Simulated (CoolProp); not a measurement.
The fluid at 339.57 K and 0.472 MPa (stagnation) flows isentropically through a choked orifice. The same conditions are run with several fluids, on thermodynamics alone (safety and materials aside).

Model: reference Helmholtz-energy equation of state of each fluid (CH2F2 (R32): Tillner-Roth 1997; chloromethane (R40): Thol 2014; hydrogen sulfide: Lemmon 2006; R1132(E): Akasaka 2024; R1234ze(E): Thol 2016), in CoolProp.

**Question.** Rank CH2F2 (R32), chloromethane (R40), hydrogen sulfide, R1132(E), R1234ze(E) by throat to inlet pressure ratio, highest first.

**Answer.** R1234ze(E) (0.595), R1132(E) (0.576), CH2F2 (R32) (0.559), chloromethane (R40) (0.556), hydrogen sulfide (0.542)

```tsv
fluid	mass flux (kg/(m² s))	throat temperature (K)
CH2F2 (R32)	1350	304.0
chloromethane (R40)	1340	301.7
hydrogen sulfide	1110	292.3
R1132(E)	1460	314.9
R1234ze(E)	1920	324.4
```
